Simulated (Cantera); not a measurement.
Input (Python, Cantera) and output of one run.

```python
import numpy as np
import cantera as ct

gas_names = """
    C CF CF2 CF3 CF4 CH CHF3 CH2 CH2F2 CH3 CH3F CH4 C2 C2F2 C2F4 C2H C2HF C2H2,acetylene C2H2,vinylidene
    C2H3,vinyl C2H4 C2H5 C2H6 C3 C3H3,propargyl C3H4,allene C3H4,propyne C3H4,cyclo- C3H5,allyl
    C3H6,propylene C3H6,cyclo- C3H7,n-propyl C3H7,i-propyl C3H8 C4 C4H2 C4H4,1,3-cyclo- C4H6,butadiene
    C4H6,2-butyne C4H6,cyclo- C4H8,1-butene C4H8,cis2-buten C4H8,tr2-butene C4H8,isobutene C4H8,cyclo-
    C4H9,n-butyl C4H9,i-butyl C4H9,s-butyl C4H9,t-butyl C4H10,isobutane C4H10,n-butane C5 C5H6,1,3cyclo-
    C5H8,cyclo- C5H10,1-pentene C5H10,cyclo- C5H11,pentyl C5H11,t-pentyl C5H12,n-pentane C5H12,i-pentane
    CH3C(CH3)2CH3 C6H2 C6H5,phenyl C6H6 C6H10,cyclo- C6H12,1-hexene C6H12,cyclo- C6H13,n-hexyl
    C7H7,benzyl C7H8 C7H14,1-heptene C7H15,n-heptyl C7H16,n-heptane C8H8,styrene C8H10,ethylbenz
    C8H16,1-octene C8H17,n-octyl C8H18,isooctane C8H18,n-octane C9H19,n-nonyl C10H8,naphthale
    C10H21,n-decyl C12H9,o-bipheny C12H10,bipheny F F2 H HF H2 H2F2 H3F3 H4F4 H5F5 H6F6 H7F7
""".split()
cond_names = """
    C(gr) C6H6(L) C7H8(L) C8H18(L),n-octa
""".split()


def load(file, names, dense=False):
    # The tables refer to 1 bar. Condensed volumes are neglected.
    table = {s.name: s for s in ct.Species.list_from_file(file)}
    out = []
    for n in names:
        d = dict(table[n].input_data)
        d["thermo"] = dict(d["thermo"], **{"reference-pressure": 1e5})
        if dense:
            d["equation-of-state"] = {"model": "constant-volume", "density": "1e6 g/cm^3"}
        out.append(ct.Species.from_dict(d))
    return out


gas = ct.Solution(thermo="ideal-gas", species=load("nasa_gas.yaml", gas_names))
cond = {s.name: ct.Solution(thermo="fixed-stoichiometry", species=[s], name=s.name)
        for s in load("nasa_condensed.yaml", cond_names, dense=True)}
atoms = {
    'CH2F2': {'C': 1, 'H': 2, 'F': 2},
    'H2': {'H': 2},
}
top_T = {'C(gr)': 4500}  # K; cautious upper limits of use, not melting points


def equilibrate(T, P, feed):
    n = {}
    for name, mol in feed.items():
        for a, k in atoms[name].items():
            n[a] = n.get(a, 0.0) + k * mol
    gas.TPX = T, P, n
    mass = sum(n.values()) * gas.mean_molecular_weight
    gas.equilibrate("TP")
    valid = [c for c in cond.values() if c.min_temp <= T <= top_T.get(c.name, c.max_temp)]
    mix = ct.Mixture([(gas, mass / gas.mean_molecular_weight)] + [(c, 0.0) for c in valid])
    mix.T, mix.P = T, P
    mix.equilibrate("TP", solver="vcs", rtol=1e-11, max_steps=5000)
    return mix


results = []
feed = {'CH2F2': 1, 'H2': 0.054}  # mol
P = 940  # Pa
for T in [1525, 1675, 1825, 1975, 2125, 2275, 2425, 2575, 2725, 2875]:
    mix = equilibrate(T, P, feed)
    results.append((T, P, feed, dict(zip(mix.species_names, mix.species_moles))))

top = {s: max(r[3][s] / sum(r[3][g] for g in gas_names) for r in results) for s in gas_names}
cols = sorted((s for s in top if top[s] > 1e-05), key=lambda s: -top[s])[:6]
seen = [c for c in cond_names if any(r[3].get(c, 0) > 1e-12 for r in results)]
print("log10 of partial pressures in bar; condensed amounts in mol")
print(f"{'T/K':>10s}" + "".join(f"{s[:9]:>10s}" for s in cols + seen))
for T, P, feed, n in results:
    ng = sum(n[g] for g in gas_names)
    print(f"{T:10.4g}" + "".join(f"{np.log10(max(n[s] / ng * P / 1e5, 1e-99)):10.3f}" for s in cols)
          + "".join(f"{n.get(c, 0):10.4g}" for c in seen))
```

Result:

```
log10 of partial pressures in bar; condensed amounts in mol
       T/K        HF         H         F        H2        C3        CF     C(gr)
      1525    -2.038    -6.430    -9.345    -3.607   -17.265   -13.032         1
      1675    -2.038    -5.740    -8.239    -3.609   -14.727   -11.412         1
      1825    -2.039    -5.163    -7.312    -3.613   -12.614   -10.059         1
      1975    -2.039    -4.677    -6.520    -3.626   -10.828    -8.908    0.9999
      2125    -2.040    -4.269    -5.829    -3.658    -9.301    -7.911    0.9998
      2275    -2.042    -3.932    -5.211    -3.722    -7.980    -7.029    0.9996
      2425    -2.045    -3.665    -4.642    -3.835    -6.827    -6.232    0.9992
      2575    -2.053    -3.453    -4.118    -3.985    -5.812    -5.507    0.9971
      2725    -2.069    -3.262    -3.663    -4.115    -4.913    -4.875    0.9853
      2875    -2.107    -3.067    -3.302    -4.182    -4.111    -4.357    0.9208
```

Cantera equilibrium calculation (NASA polynomials, part measured and part estimated; ideal gas, pure solids and liquids).
